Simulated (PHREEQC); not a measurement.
Part of a PHREEQC output (ion-association model, phreeqc.dat) (species under 1e-09 mol/kgw left out):

```
Initial solution 1.

-----------------------------Solution composition------------------------------

	Elements           Molality       Moles

	C(4)              1.300e-03   1.300e-03
	K                 1.300e-03   1.300e-03
	N(-3)             2.500e-01   2.500e-01

----------------------------Description of solution----------------------------

                                       pH  =  11.206      Charge balance
                                       pe  =   4.000
    Specific Conductance (µS/cm,  25°C)  = 782
                        Density (g/cm³)  =   0.99541
                               Volume (L)  =   1.00905
                        Activity of water  =   0.996
                 Ionic strength (mol/kgw)  =   5.406e-03
                       Mass of water (kg)  =   1.000e+00
                 Total alkalinity (eq/kg)  =   2.513e-01
                       Total CO2 (mol/kg)  =   1.300e-03
                       Temperature (°C)  =  25.00
                  Electrical balance (eq)  =  -6.612e-14
 Percent error, 100*(Cat-|An|)/(Cat+|An|)  =  -0.00
                               Iterations  =   9
                                  Total H  = 1.117672e+02
                                  Total O  = 5.551187e+01

----------------------------Distribution of species----------------------------

                                               Log       Log       Log    mole V
   Species          Molality    Activity  Molality  Activity     Gamma  cm³/mol

   OH-             1.754e-03   1.620e-03    -2.756    -2.791    -0.035     -4.06
   H2O             5.551e+01   9.957e-01     1.744    -0.002     0.000     18.07
C(4)          1.300e-03
   CO3-2           1.176e-03   8.663e-04    -2.930    -3.062    -0.133     -5.11
   HCO3-           1.241e-04   1.149e-04    -3.906    -3.940    -0.033     24.73
   CO2             1.613e-09   1.615e-09    -8.792    -8.792     0.001     34.43
K             1.300e-03
   K+              1.300e-03   1.201e-03    -2.886    -2.921    -0.034      9.05
N(-3)         2.500e-01
   NH3             2.471e-01   2.474e-01    -0.607    -0.607     0.001     24.42
   NH4+            2.930e-03   2.701e-03    -2.533    -2.569    -0.035     18.00

------------------------------Saturation indices-------------------------------

  Phase               SI** log IAP   log K(298 K,   1 atm)

  CO2(g)           -7.32     -8.79   -1.47  CO2
  H2(g)           -30.46    -33.56   -3.10  H2
  H2O(g)           -1.50     -0.00    1.50  H2O
  NH3(g)           -2.40     -0.61    1.80  NH3
  O2(g)           -22.37    -25.26   -2.89  O2

**For a gas, SI = log10(fugacity). Fugacity = pressure * phi / 1 atm.
  For ideal gases, phi = 1.
```

Question: What share of the C does its main species hold, and what mean charge does dissolved C carry?

Answer: CO3-2 holds 90 % of the C; over all its species the charge per C is -1.90.

This is a speciation only: nothing precipitates in the calculation. Rows of some solids may be left out of the saturation table. The pe isn't typed and stays at its default of 4, so the indices of metals, sulfur and redox gases mean little.
